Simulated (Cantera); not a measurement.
A perfectly stirred reactor is fed with C₂H₆ : O₂ : N₂ = 1 : 3.18 : 12 (molar parts), equivalence ratio 1.1, at 78000 Pa; it is adiabatic with a 423 K inlet, and is followed from long to short residence time, starting on the burning branch (τ in s: 0.029, 0.016, 0.0087, 0.0048, 0.0026, 0.0014, 0.00077, 0.00042, 0.00023, 0.00012, 6.8e-05).

Model: GRI-Mech 3.0 (53 species, 325 reactions), integrated in Cantera.

One state of this run: T (K) = 2131; x C₂H₆ = 6.62e-6; x O₂ = 0.00920; x CO₂ = 0.0736; x H = 0.00650; x H₂O = 0.150; x HCO = 1.28e-6; x HCN = 1.62e-6. x: mole fraction; the columns are a selection and need not sum to one.

**Question.** Which value of τ (s) does it belong to?
A) 6.8e-5
B) 0.00012
C) 0.0026
D) 0.0087

**Answer.** C, 0.0026
